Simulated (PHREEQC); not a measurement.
3.4 g of hydrous ferric oxide (600 m²/g; 0.2 weak and 0.005 strong sites per Fe, Dzombak-Morel constants, diffuse double layer) in 1 kg of water with 0.1 mol/kgw of an inert sodium salt and 0.007 mol BaCl2 and 0.00051 mol H3BO3, at 25 °C; the pH is set by adding NaOH or the inert anion's acid. Oxygen alone is held at its pressure in air (log pO2 = -0.68). CO2 from the air is kept out. No solid was allowed to form.

Base run: PHREEQC, ion-association model, wateq4f.dat. Each further column changes one thing. The table gives Ba sorbed (%).

```csv
pH,base,no electrostatic term (-no_edl),background salt from 0.1 to 0.01 mol/kgw,oxide from 3.4 to 17 g/kgw,0.032 mol/kgw ZnSO4 added
4,0.0,0.7,0.0,0.0,0.0
5,0.0,2.1,0.0,…,0.0
6.5,1.7,2.7,1.5,8.1,0.0
7.5,2.8,3.0,2.8,13.8,0.0
8.5,7.8,…,9.8,33.3,0.0
9.5,33.9,11.9,37.8,…,0.0
11,49.7,13.4,52.1,99.9,2.1
12,50.3,11.8,52.5,100.0,42.0
```

Q: Complete the blanks.

A: 
- 5, oxide from 3.4 to 17 g/kgw: 0.3
- 8.5, no electrostatic term (-no_edl): 6.1
- 9.5, oxide from 3.4 to 17 g/kgw: 90.8

 In at least one series the solution becomes supersaturated in solids that the run did not let form, among them Barite, Zn(OH)2-e, Zn4(OH)6SO4, Zn5(OH)8Cl2.
